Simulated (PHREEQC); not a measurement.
PHREEQC input (ion-association model, phreeqc.dat):

```
SOLUTION 1
  temp 25
  units mol/kgw
  pH 7 charge
  F 0.228
  Na 0.19
  Si 1.8e-06
  S(6) 9.9e-05
END
```

Output:

```
Initial solution 1.

-----------------------------Solution composition------------------------------

	Elements           Molality       Moles

	F                 2.280e-01   2.280e-01
	Na                1.900e-01   1.900e-01
	S(6)              9.900e-05   9.900e-05
	Si                1.800e-06   1.800e-06

----------------------------Description of solution----------------------------

                                       pH  =   3.866      Charge balance
                                       pe  =   4.000
    Specific Conductance (µS/cm,  25°C)  = 14501
                        Density (g/cm³)  =   1.00541
                               Volume (L)  =   1.00332
                        Activity of water  =   0.993
                 Ionic strength (mol/kgw)  =   1.813e-01
                       Mass of water (kg)  =   1.000e+00
                 Total alkalinity (eq/kg)  =  -3.820e-02
                       Temperature (°C)  =  25.00
                  Electrical balance (eq)  =  -1.153e-15
 Percent error, 100*(Cat-|An|)/(Cat+|An|)  =  -0.00
                               Iterations  =  19
                                  Total H  = 1.110506e+02
                                  Total O  = 5.550661e+01

----------------------------Distribution of species----------------------------

                                               Log       Log       Log    mole V
   Species          Molality    Activity  Molality  Activity     Gamma  cm³/mol

   H+              1.699e-04   1.361e-04    -3.770    -3.866    -0.096      0.00
   OH-             1.033e-10   7.385e-11    -9.986   -10.132    -0.146     -3.54
   H2O             5.551e+01   9.933e-01     1.744    -0.003     0.000     18.07
F             2.280e-01
   F-              1.663e-01   1.189e-01    -0.779    -0.925    -0.146     -0.94
   HF              2.328e-02   2.427e-02    -1.633    -1.615     0.018     12.50
   HF2-            1.475e-02   1.107e-02    -1.831    -1.956    -0.125     22.43
   NaF             8.939e-03   9.320e-03    -2.049    -2.031     0.018      7.26
   SiF6-2          1.800e-06   5.548e-07    -5.745    -6.256    -0.511     44.06
H(0)          2.517e-19
   H2              1.258e-19   1.312e-19   -18.900   -18.882     0.018     28.61
Na            1.900e-01
   Na+             1.810e-01   1.363e-01    -0.742    -0.866    -0.123     -0.96
   NaF             8.939e-03   9.320e-03    -2.049    -2.031     0.018      7.26
   NaSO4-          2.128e-05   1.600e-05    -4.672    -4.796    -0.124     17.35
   NaOH            9.652e-22   1.006e-21   -21.015   -20.997     0.018     (0)
O(0)          0.000e+00
   O2              0.000e+00   0.000e+00   -54.640   -54.622     0.018     30.40
S(6)          9.900e-05
   SO4-2           7.731e-05   2.343e-05    -4.112    -4.630    -0.518     16.00
   NaSO4-          2.128e-05   1.600e-05    -4.672    -4.796    -0.124     17.35
   HSO4-           4.132e-07   3.101e-07    -6.384    -6.508    -0.125     40.63
Si            1.800e-06
   SiF6-2          1.800e-06   5.548e-07    -5.745    -6.256    -0.511     44.06
   H4SiO4          3.533e-16   3.683e-16   -15.452   -15.434     0.018     52.08
   H3SiO4-         5.498e-22   3.990e-22   -21.260   -21.399    -0.139     28.35
   H2SiO4-2        6.230e-31   1.994e-31   -30.205   -30.700    -0.495     (0)

------------------------------Saturation indices-------------------------------

  Phase               SI** log IAP   log K(298 K,   1 atm)

  Chalcedony      -11.88    -15.43   -3.55  SiO2
  H2(g)           -15.78    -18.88   -3.10  H2
  H2O(g)           -1.51     -0.00    1.50  H2O
  O2(g)           -51.73    -54.62   -2.89  O2
  Quartz          -11.45    -15.43   -3.98  SiO2
  SiO2(a)         -12.72    -15.43   -2.71  SiO2

**For a gas, SI = log10(fugacity). Fugacity = pressure * phi / 1 atm.
  For ideal gases, phi = 1.
```

Precipitation was switched off in this run. Complexes and solids missing from the database can't appear. SiF6-2 is the database's only silicon fluoride. Rows of some solids may be left out of the saturation table. The pe isn't typed and stays at its default of 4, so the indices of metals, sulfur and redox gases mean little. The printed conductance leaves out ions that have no diffusion coefficient in the database.
